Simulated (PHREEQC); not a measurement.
PHREEQC input (Pitzer model, pitzer.dat):

```
SOLUTION 1
  temp 20
  units mol/kgw
  pH 7 charge
  Cl 3.96
  Li 3.4
  Sr 0.28
  Si 0.00018
END
```

Output (species under 1e-10 mol/kgw left out):

```
Initial solution 1.

-----------------------------Solution composition------------------------------

	Elements           Molality       Moles

	Cl                3.960e+00   3.960e+00
	Li                3.400e+00   3.400e+00
	Si                1.800e-04   1.800e-04
	Sr                2.800e-01   2.800e-01

----------------------------Description of solution----------------------------

                                       pH  =   5.862      Charge balance
                                       pe  =   4.000
    Specific Conductance (µS/cm,  20°C)  = 157872
                        Density (g/cm³)  =   1.10428
                               Volume (L)  =   1.07631
                        Activity of water  =   0.822
                 Ionic strength (mol/kgw)  =   4.240e+00
                       Mass of water (kg)  =   1.000e+00
                 Total alkalinity (eq/kg)  =   3.679e-15
                       Temperature (°C)  =  20.00
                  Electrical balance (eq)  =   9.243e-10
 Percent error, 100*(Cat-|An|)/(Cat+|An|)  =   0.00
                               Iterations  =  15
                         Gamma iterations  =   6
                      Osmotic coefficient  =   1.42444
                         Density of water  =   0.99820
                                  Total H  = 1.110132e+02
                                  Total O  = 5.550694e+01

----------------------------Distribution of species----------------------------

                                                    MacInnes  MacInnes
                                MacInnes       Log       Log       Log    mole V
   Species          Molality    Activity  Molality  Activity     Gamma  cm³/mol

   H+              3.109e-07   1.373e-06    -6.507    -5.862     0.645      0.00
   OH-             4.090e-08   4.097e-09    -7.388    -8.388    -0.999      2.12
   H2O             5.551e+01   8.220e-01     1.744    -0.085     0.000     18.05
Cl            3.960e+00
   Cl-             3.960e+00   2.272e+00     0.598     0.356    -0.241     19.64
Li            3.400e+00
   Li+             3.400e+00   1.271e+01     0.531     1.104     0.573      0.11
Si            1.800e-04
   H4SiO4          1.797e-04   3.650e-04    -3.745    -3.438     0.308     52.53
   H3SiO4-         2.700e-07   3.274e-08    -6.569    -7.485    -0.916     29.66
Sr            2.800e-01
   Sr+2            2.800e-01   4.802e-01    -0.553    -0.319     0.234    -13.10

------------------------------Saturation indices-------------------------------

  Phase               SI** log IAP   log K(293 K,   1 atm)

  Chalcedony        0.34     -3.27   -3.61  SiO2
  H2O(g)           -1.72     -0.09    1.63  H2O
  Quartz            0.79     -3.27   -4.05  SiO2
  SiO2(a)          -0.56     -3.27   -2.71  SiO2

**For a gas, SI = log10(fugacity). Fugacity = pressure * phi / 1 atm.
  For ideal gases, phi = 1.
```

Precipitation was switched off in this run. In brines, pH and single-ion activities rest on the MacInnes convention. Rows of some solids may be left out of the saturation table. The pe isn't typed and stays at its default of 4, so the indices of metals, sulfur and redox gases mean little.
